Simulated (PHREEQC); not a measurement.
A made-up water analysis in mmol/kgw, 60 °C, pH 6.75: Na 164; K 1.89; Ca 4.28; Mg 17; Cl 188; S(6) 6.81; Alkalinity (meq/kgw) 0.0892; Ba 0.02.

Cl is adjusted to close the charge balance.
Valence states are taken as typed.

The numbers come from PHREEQC with the Pitzer model, pitzer.dat.

Precipitation was switched off in this run.

Estimate the activity of water, density.

activity of water 0.994; density 0.992 g/cm³.

In which forms is C present?

HCO3- 81 %, CO2 19 % of the C.

The solution is supersaturated, for example in Barite, so a real one may precipitate; this is no full list. Constants without temperature data keep their 25 °C values here.
